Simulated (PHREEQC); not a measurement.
A made-up water analysis in mg/L, 25 °C, pH 3.11, pe 8.3: Na 689; K 125; Ca 453; Mg 126; Cl 144; S(6) as SO4 2990; N(5) as NO3 5.73; Al 2.09; Fe(3) 1.18.

Valence states are taken as typed.

Model: ion-association model, phreeqc.dat, run in PHREEQC.

**Question.** Give the saturation index SI = log(IAP/K) of Gypsum (CaSO4:2H2O), Gibbsite (Al(OH)3), before anything precipitates. Which could form?

**Answer.** Gypsum -0.02; Gibbsite -4.59. All of them are undersaturated. (pH 3.11.)
